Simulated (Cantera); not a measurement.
A perfectly stirred reactor is fed with C₂H₄ : O₂ : N₂ = 1 : 2.31 : 16.8 (molar parts), equivalence ratio 1.3, at 10.0 bar; it is adiabatic with a 800 K inlet, and is followed from long to short residence time, starting on the burning branch (τ in s: 0.1, 0.027, 0.0074, 0.002, 0.00055, 0.00015, 4.1e-05, 1.1e-05, 3e-06).

Model: GRI-Mech 3.0 (53 species, 325 reactions), integrated in Cantera. GRI-Mech 3.0 was tuned for natural gas; its chemistry of ethylene as a main component is partial and can be far from experiment.

Q: What does this change do: inlet temperature 800 to 625 K?

A: 
| quantity | before | after |
|---|---|---|
| blow-out, bracketed by the residence times tried | burning at 41.0 µs, out at 11.0 µs | burning at 0.150 ms, out at 41.0 µs |
| x(C₂H₄) at τ = 0.100 s | 2.24e-6 | 9.70e-6 |
| x(O₂) at τ = 0.100 s | 3.98e-5 | 0.000116 |
| x(HCN) at τ = 0.100 s | 4.35e-6 | 1.15e-5 |
| x(CO) at τ = 0.100 s | 0.0487 | 0.0458 |
| x(NO) at τ = 0.100 s | 6.54e-5 | 2.81e-5 |
| x(C₂H₄) at τ = 0.550 ms | 6.33e-5 | 0.000209 |
| x(O₂) at τ = 0.550 ms | 0.00107 | 0.00239 |
| x(HCN) at τ = 0.550 ms | 6.34e-5 | 7.03e-5 |
| x(CO) at τ = 0.550 ms | 0.0485 | 0.0455 |
| x(NO) at τ = 0.550 ms | 0.000193 | 7.25e-5 |

Q: What does this change do: N2 16.8 to 24 parts?

A: 
```json
[
 {"quantity": "blow-out, bracketed by the residence times tried", "before": "burning at 41.0 µs, out at 11.0 µs", "after": "burning at 0.150 ms, out at 41.0 µs"},
 {"quantity": "x(C₂H₄) at τ = 0.100 s", "before": "2.24e-6", "after": "3.60e-5"},
 {"quantity": "x(O₂) at τ = 0.100 s", "before": "3.98e-5", "after": "0.000307"},
 {"quantity": "x(HCN) at τ = 0.100 s", "before": "4.35e-6", "after": "9.16e-6"},
 {"quantity": "x(CO) at τ = 0.100 s", "before": "0.0487", "after": "0.0297"},
 {"quantity": "x(NO) at τ = 0.100 s", "before": "6.54e-5", "after": "5.33e-6"},
 {"quantity": "x(C₂H₄) at τ = 0.550 ms", "before": "6.33e-5", "after": "0.000481"},
 {"quantity": "x(O₂) at τ = 0.550 ms", "before": "0.00107", "after": "0.00407"},
 {"quantity": "x(HCN) at τ = 0.550 ms", "before": "6.34e-5", "after": "2.61e-5"},
 {"quantity": "x(CO) at τ = 0.550 ms", "before": "0.0485", "after": "0.0341"},
 {"quantity": "x(NO) at τ = 0.550 ms", "before": "0.000193", "after": "1.65e-5"}
]
```
